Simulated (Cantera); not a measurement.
Cantera run:

```python
import numpy as np
import cantera as ct

gas_names = """
    O2 SO2
""".split()
cond_names = """
    Fe(c) FeO(s) FeS(c) Fe2O3(s) Fe3O4(s)
""".split()


# ... load() reads the species with a 1 bar reference pressure and builds the phases ...
species = {s.name: s for s in load("nasa_gas.yaml", gas_names) + load("nasa_condensed.yaml", cond_names)}
T = 1200
g = {n: (s.thermo.h(T) - T * s.thermo.s(T)) / (ct.gas_constant * T * np.log(10)) for n, s in species.items()}
valid = cond_names  # the entries whose range holds T


def stable(la, lb):
    # potentials (over RT ln 10) of the two non-metals from log10 p(O2) and log10 p(SO2) in bar
    mu = {}
    mu["O"] = (g["O2"] + la) / 2
    mu["S"] = (g["SO2"] + lb - 2 * mu["O"]) / 1
    cost = {}
    for n in valid:
        c = species[n].composition
        cost[n] = (g[n] - sum(c.get(e, 0) * m for e, m in mu.items())) / c["Fe"]
    return min(cost, key=cost.get)


results = []
for lb in [0, -1.4, -2.8, -4.2, -5.7, -7.1, -8.5, -9.9, -11.3, -12.8, -14.2, -15.6, -17]:
    row = [stable(la, lb) for la in [-23, -21.5, -19.9, -18.4, -16.9, -15.3, -13.8, -12.3, -10.7, -9.2, -7.7, -6.1, -4.6, -3.1, -1.5, 0]]
    results.append(row)
    print(f"{lb:6.1f}  " + " ".join(f"{valid.index(n):x}" for n in row))
print("key: " + ", ".join(f"{i:x} {n}" for i, n in enumerate(valid)))
```

Output:

```
   0.0  2 2 2 2 2 2 2 2 4 4 4 3 3 3 3 3
  -1.4  2 2 2 2 2 2 2 2 4 4 4 3 3 3 3 3
  -2.8  2 2 2 2 2 2 2 4 4 4 4 3 3 3 3 3
  -4.2  2 2 2 2 2 2 1 4 4 4 4 3 3 3 3 3
  -5.7  2 2 2 2 2 2 1 4 4 4 4 3 3 3 3 3
  -7.1  2 2 2 2 2 1 1 4 4 4 4 3 3 3 3 3
  -8.5  2 2 2 2 2 1 1 4 4 4 4 3 3 3 3 3
  -9.9  2 2 2 2 1 1 1 4 4 4 4 3 3 3 3 3
 -11.3  2 2 2 0 1 1 1 4 4 4 4 3 3 3 3 3
 -12.8  2 2 0 0 1 1 1 4 4 4 4 3 3 3 3 3
 -14.2  2 0 0 0 1 1 1 4 4 4 4 3 3 3 3 3
 -15.6  0 0 0 0 1 1 1 4 4 4 4 3 3 3 3 3
 -17.0  0 0 0 0 1 1 1 4 4 4 4 3 3 3 3 3
key: 0 Fe(c), 1 FeO(s), 2 FeS(c), 3 Fe2O3(s), 4 Fe3O4(s)
```

Standard-state values (1 bar) from the NASA 1993 polynomials, evaluated with Cantera. FeO, FeS: taken at fixed stoichiometry. Part of the grid cannot be reached: there another gas would pass 10 bar, or a non-metal would condense.
